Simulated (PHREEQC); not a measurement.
A solution holds 25 mmol/kgw SrCl2, 0.22 mmol/kgw Na2CO3, 1.6 mmol/kgw H4SiO4 and 2.2 mmol/kgw NaHSO4, at 25 °C. Closed to the air; pH follows from the charge balance.

Model: ion-association model, phreeqc.dat, run in PHREEQC.

```json
{
 "pH": "2.85",
 "ionic_strength": "0.0777 mol/kgw",
 "specific_conductance": "6040 µS/cm",
 "density": "1.001 g/cm³",
 "total_alkalinity": "-1.76 meq/kg"
}
```

```tsv
species	molality	activity	log γ
Cl-	0.0500	0.0392	-0.105
Sr+2	0.0241	0.0102	-0.374
Na+	0.00263	0.00211	-0.097
H+	0.00168	0.00140	-0.078
H4SiO4	0.00160	0.00163	0.008
SO4-2	0.00118	0.000478	-0.393
SrSO4	0.000930	0.000947	0.008
CO2	0.000220	0.000224	0.008
HSO4-	8.19e-5	6.52e-5	-0.099
NaSO4-	6.28e-6	5.04e-6	-0.095
HCO3-	8.83e-8	7.09e-8	-0.095
```

Precipitation was switched off in this run. Saturation is exceeded, for instance for Celestite, Quartz (slow to form); the values hold only as long as no solid forms. Complexes and solids missing from the database can't appear.
